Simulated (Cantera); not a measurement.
Input: 1 mol C2H4, 0.024 mol O2, 6.3 mol N2, held at 0.0100 bar.

Method: chemical equilibrium by Gibbs-energy minimisation in Cantera with the NASA 1993 tables (ideal gas, pure condensed phases). Candidate condensed phases: C, C6H6, C7H8, C8H18, H2O; 169 gas species. Ions and electrons are included (thermal ionisation). Equilibrium is a limit: real reactors are often held back by kinetics, nucleation or transport.

Question: At 2750 K, list the 4 most abundant gas species with their mole fractions, and the condensed phases.

Answer: N2 0.653, H 0.206, H2 0.0904, HCN 0.0303. Condensed: C(graphite).
